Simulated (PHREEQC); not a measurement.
Model water analysis in mg/kgw, 55 °C, pH 8.05: Na 6660; K 1740; Ca 40; Mg 165; Cl 9420; S(6) as SO4 2920; Alkalinity as HCO3 77.7; Br 17.7.

Cl is adjusted to close the charge balance.
Valence states are taken as typed.

Model: Pitzer model, pitzer.dat, run in PHREEQC.

### Question
Give the saturation index SI = log(IAP/K) of Sylvite (KCl), Halite (NaCl), Syngenite (K2Ca(SO4)2:H2O), Mirabilite (Na2SO4:10H2O), Magnesite (MgCO3), before anything precipitates. Which could form?

### Answer
Sylvite -3.40; Halite -3.04; Syngenite -4.58; Mirabilite -3.57; Magnesite -0.14. All of them are undersaturated. (pH 8.05.)

Constants without temperature data keep their 25 °C values here.

A positive SI says that a solid can form, not how fast.
